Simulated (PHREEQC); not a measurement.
Part of a PHREEQC output (Pitzer model, pitzer.dat) (species under 1e-09 mol/kgw left out):

```
Initial solution 1.

-----------------------------Solution composition------------------------------

	Elements           Molality       Moles

	Cl                2.840e+00   2.840e+00
	Na                4.160e-01   4.160e-01
	S(6)              3.800e-02   3.800e-02

----------------------------Description of solution----------------------------

                                       pH  =  -0.835      Charge balance
                                       pe  =   4.000
    Specific Conductance (µS/cm,  20°C)  = 459970
                        Density (g/cm³)  =   1.05496
                               Volume (L)  =   1.05826
                        Activity of water  =   0.874
                 Ionic strength (mol/kgw)  =   2.896e+00
                       Mass of water (kg)  =   1.000e+00
                 Total alkalinity (eq/kg)  =  -2.500e+00
                       Temperature (°C)  =  20.00
                  Electrical balance (eq)  =   1.627e-13
 Percent error, 100*(Cat-|An|)/(Cat+|An|)  =   0.00
                               Iterations  =  25
                         Gamma iterations  =   6
                      Osmotic coefficient  =   1.29636
                         Density of water  =   0.99820
                                  Total H  = 1.135124e+02
                                  Total O  = 5.565822e+01

----------------------------Distribution of species----------------------------

                                                    MacInnes  MacInnes
                                MacInnes       Log       Log       Log    mole V
   Species          Molality    Activity  Molality  Activity     Gamma  cm³/mol

   H+              2.471e+00   6.841e+00     0.393     0.835     0.442      0.00
   H2O             5.551e+01   8.740e-01     1.744    -0.058     0.000     18.05
Cl            2.840e+00
   Cl-             2.840e+00   1.602e+00     0.453     0.205    -0.249     19.35
Na            4.160e-01
   Na+             4.160e-01   6.959e-01    -0.381    -0.157     0.223      0.28
S(6)          3.800e-02
   HSO4-           2.884e-02   2.318e-02    -1.540    -1.635    -0.095     41.21
   SO4-2           9.165e-03   4.082e-05    -2.038    -4.389    -2.351     22.20

------------------------------Saturation indices-------------------------------

  Phase               SI** log IAP   log K(293 K,   1 atm)

  H2O(g)           -1.69     -0.06    1.63  H2O
  Halite           -1.52      0.05    1.57  NaCl
  Mirabilite       -3.82     -5.29   -1.46  Na2SO4:10H2O
  Thenardite       -4.43     -4.70   -0.28  Na2SO4

**For a gas, SI = log10(fugacity). Fugacity = pressure * phi / 1 atm.
  For ideal gases, phi = 1.
```

Question: What share of the S does its main species hold, and what mean charge does dissolved S carry?

Answer: HSO4- holds 76 % of the S; over all its species the charge per S is -1.24.

This is a speciation only: nothing precipitates in the calculation. Complexes and solids missing from the database can't appear. In brines, pH and single-ion activities rest on the MacInnes convention. Rows of some solids may be left out of the saturation table. The pe isn't typed and stays at its default of 4, so the indices of metals, sulfur and redox gases mean little.
